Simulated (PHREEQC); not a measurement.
0.64 g of hydrous ferric oxide (600 m²/g; 0.2 weak and 0.005 strong sites per Fe, Dzombak-Morel constants, diffuse double layer) in 1 kg of water with 0.01 mol/kgw of an inert sodium salt, at 25 °C; the pH is set by adding NaOH or the inert anion's acid. Oxygen alone is held at its pressure in air (log pO2 = -0.68). The system is closed to CO2. Nothing may precipitate in this run.

Base run: PHREEQC, ion-association model, wateq4f.dat. Each further column changes one thing. The table gives surface charge σ (C/m²).

```csv
pH,base,background salt from 0.01 to 0.001 mol/kgw,oxide from 0.64 to 3.2 g/kgw,0.0036 mol/kgw MgCl2 added
4,0.218,0.124,0.226,0.254
4.67,0.144,(withheld),0.149,(withheld)
5.33,0.088,0.038,0.090,(withheld)
6,0.050,0.019,0.050,0.065
6.67,0.025,0.009,0.026,(withheld)
7.33,0.011,0.004,0.011,0.020
8,0.001,0.000,0.001,(withheld)
8.67,-0.007,-0.003,-0.008,0.016
9.33,-0.020,-0.007,-0.020,0.016
10,-0.040,-0.016,-0.041,0.016
10.67,-0.075,-0.036,(withheld),0.016
11.33,-0.132,-0.087,-0.135,0.014
12,-0.230,-0.202,-0.234,(withheld)
```

Task: Fill in the missing entries.

Result: 
- 4.67, background salt from 0.01 to 0.001 mol/kgw: 0.070
- 4.67, 0.0036 mol/kgw MgCl2 added: 0.176
- 5.33, 0.0036 mol/kgw MgCl2 added: 0.112
- 6.67, 0.0036 mol/kgw MgCl2 added: 0.035
- 8, 0.0036 mol/kgw MgCl2 added: 0.017
- 10.67, oxide from 0.64 to 3.2 g/kgw: -0.077
- 12, 0.0036 mol/kgw MgCl2 added: 0.012

 In at least one series the solution becomes supersaturated in solids that the run did not let form, among them Brucite.
